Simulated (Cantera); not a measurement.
A perfectly stirred reactor is fed with C₂H₄ : O₂ : N₂ = 1 : 3.53 : 13.3 (molar parts), equivalence ratio 0.85, at 750 Torr; it is adiabatic with a 425 K inlet, and is followed from long to short residence time, starting on the burning branch (τ in s: 0.093, 0.031, 0.01, 0.0034, 0.0011, 0.00038, 0.00013, 4.2e-05, 1.4e-05).

Model: GRI-Mech 3.0 (53 species, 325 reactions), integrated in Cantera. GRI-Mech 3.0 was tuned for natural gas; its chemistry of ethylene as a main component is partial and can be far from experiment.

x: mole fraction; the columns are a selection and need not sum to one.

```
τ (s)    T (K)    x C₂H₄    x O₂    x HO₂   x H₂O₂      x NO    x NO₂    x C₂H₆
-------  -----  --------  ------  -------  -------  --------  -------  --------
0.093     2291   1.11e-6  0.0312  2.02e-6  8.22e-8   0.00284  1.18e-6    <1e-12
0.031     2274   2.88e-6  0.0325  2.12e-6  8.27e-8   0.00164  6.50e-7    <1e-12
0.010     2231   6.85e-6  0.0347  2.48e-6  9.03e-8  0.000807  2.78e-7  2.14e-12
0.0034    2162       ___     ___      ___      ___       ___      ___  9.08e-12
0.0011    2067   3.32e-5  0.0410  5.88e-6  1.69e-7  0.000157  3.68e-8  4.44e-11
0.00038   1966       ___     ___      ___      ___       ___      ___  2.51e-10
0.00013   1856  0.000223  0.0503  1.68e-5  3.92e-7   4.11e-5  8.69e-9   2.13e-9
4.2e-5    1696   0.00113  0.0660  5.25e-5  7.12e-7   1.24e-5  3.64e-9   8.30e-8
1.4e-5     425    0.0561   0.198   <1e-12   <1e-12    <1e-12   <1e-12    <1e-12
```

Task: Some entries are withheld; supply them.

Result: 
- 0.0034, x C₂H₄: 1.46e-5
- 0.0034, x O₂: 0.0375
- 0.0034, x HO₂: 3.54e-6
- 0.0034, x H₂O₂: 1.16e-7
- 0.0034, x NO: 0.000363
- 0.0034, x NO₂: 1.02e-7
- 0.00038, x C₂H₄: 7.90e-5
- 0.00038, x O₂: 0.0447
- 0.00038, x HO₂: 9.64e-6
- 0.00038, x H₂O₂: 2.54e-7
- 0.00038, x NO: 8.08e-5
- 0.00038, x NO₂: 1.71e-8
